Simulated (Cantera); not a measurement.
Source: NASA polynomial tables (part measured, part estimated), evaluated in Cantera. Values are per mole of reaction as written; species without (g) are pure solids or liquids, kept so even where they would boil at 1 bar. The tables' values for SiF2 are old estimates. The tables hold silica as quartz up to 1696 K and as liquid above; real silica melts near 1996 K as cristobalite.

Q: Between 500 and 1250 K, where is each reaction favourable under standard conditions?
- 2 SiF2(g) + O2(g) = SiO2 + SiF4(g)
- SiF4(g) = 4 F(g) + Si

A: 
- 2 SiF2(g) + O2(g) = SiO2 + SiF4(g): ΔG° is -1153 kJ at 500 K and -870 kJ at 1250 K; it stays negative (K > 1). ΔH° is -1329 kJ and ΔS° -367 J/K at 1250 K.
- SiF4(g) = 4 F(g) + Si: ΔG° is 1745 kJ at 500 K and 1449 kJ at 1250 K; it stays positive (K < 1). ΔH° is 1948 kJ and ΔS° 399 J/K at 1250 K.
